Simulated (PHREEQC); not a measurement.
# Reverse-osmosis permeate (model solution)

Model water analysis in mmol/kgw, 25 °C, pH 6.52, pe 12.2: Na 0.304; K 0.0466; Ca 0.426; Mg 0.0764; Cl 0.105; S(6) 0.148; Alkalinity (meq/kgw) 0.906; Br 0.00674; B 0.0132; Zn 0.000147; Li 0.00814; Ba 0.0314.

Valence states are taken as typed.

Model: ion-association model, phreeqc.dat, run in PHREEQC.

This is a speciation only: nothing precipitates in the calculation.

Estimate the specific conductance.

specific conductance 143 µS/cm.

In which forms is C present?

HCO3- 61 %, CO2 39 % of the C.

Saturation is exceeded, for instance for Barite; the values hold only as long as no solid forms.
